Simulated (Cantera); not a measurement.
Adiabatic ignition

An adiabatic, constant-volume homogeneous reactor starts with C2H4 : O2 : N2 = 0.55 : 6.98 : 46 (molar parts), equivalence ratio 0.24, at 1600 K and 101000 Pa.

Detailed kinetics in Cantera: GRI-Mech 3.0 (53 species, 325 reactions). GRI-Mech 3.0 was tuned for natural gas; its chemistry of ethylene as a main component is partial and can be far from experiment.

```csv
t (s),T (K),P (bar),x C2H4,x O2,x H2O,x CO,x NO
2.00e-6,1600,1.01,0.0103,0.130,5.15e-10,2.12e-9,<1e-12
5.52e-6,1600,1.01,0.0103,0.130,9.69e-9,2.20e-8,<1e-12
1.53e-5,1600,1.01,0.0103,0.130,3.33e-7,5.82e-7,<1e-12
4.21e-5,1608,1.02,0.00863,0.128,0.000757,0.000966,5.74e-10
0.000116,1870,1.20,<1e-12,0.0985,0.0168,0.00910,3.22e-6
0.000321,1977,1.26,<1e-12,0.0971,0.0178,0.00249,1.83e-5
0.000887,2046,1.30,<1e-12,0.0985,0.0192,0.000786,4.08e-5
0.00245,2069,1.31,<1e-12,0.0991,0.0199,0.000211,6.14e-5
0.00676,2072,1.31,<1e-12,0.0992,0.0200,0.000135,8.65e-5
0.0187,2072,1.31,<1e-12,0.0991,0.0200,0.000134,0.000150
0.0516,2071,1.31,<1e-12,0.0990,0.0200,0.000133,0.000322
0.142,2070,1.31,<1e-12,0.0988,0.0200,0.000132,0.000778
0.393,2066,1.31,<1e-12,0.0983,0.0200,0.000129,0.00189
1.09,2060,1.31,<1e-12,0.0972,0.0200,0.000124,0.00399
3.00,2054,1.30,<1e-12,0.0963,0.0201,0.000119,0.00589
```
x: mole fraction; the columns are a selection and need not sum to one.

- time of steepest temperature rise = 52.7 µs
- temperature at 3.00 s = 2054 K
- equilibrium temperature = 2053 K
- x(C2H4) at 3.00 s = <1e-12 (gas-phase equilibrium <1e-12)
- x(O2) at 3.00 s = 0.0963 (gas-phase equilibrium 0.0961)
- x(H2O) at 3.00 s = 0.0201 (gas-phase equilibrium 0.0201)
